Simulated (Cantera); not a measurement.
## Reactions in the system Cl-H-N

Standard-state values (1 bar) from the NASA 1993 polynomials, evaluated with Cantera. Values are per mole of reaction as written; species without (g) are pure solids or liquids, kept so even where they would boil at 1 bar.

3 NH₄Cl + N(g) ⇌ 3 Cl(g) + 4 NH₃(g)

| T (K) | ΔH° (kJ) | ΔS° (J/K) | ΔG° (kJ) | log10 K |
|---|---|---|---|---|
| 300 | 651.0 | 828.0 | 402.6 | -70.10 |
| 448 | 636.3 | 788.9 | 282.9 | -32.98 |
| 473 | 622.5 | 758.7 | 263.6 | -29.11 |
| 498 | 621.1 | 755.9 | 244.7 | -25.67 |
| 523 | 619.7 | 753.1 | 225.8 | -22.56 |
| 548 | 618.1 | 750.1 | 207.0 | -19.74 |
| 573 | 616.4 | 747.1 | 188.3 | -17.17 |
| 598 | 614.6 | 743.9 | 169.7 | -14.82 |
| 623 | 612.6 | 740.7 | 151.1 | -12.67 |
| 648 | 610.5 | 737.4 | 132.7 | -10.69 |
| 673 | 608.3 | 734.1 | 114.3 | -8.87 |
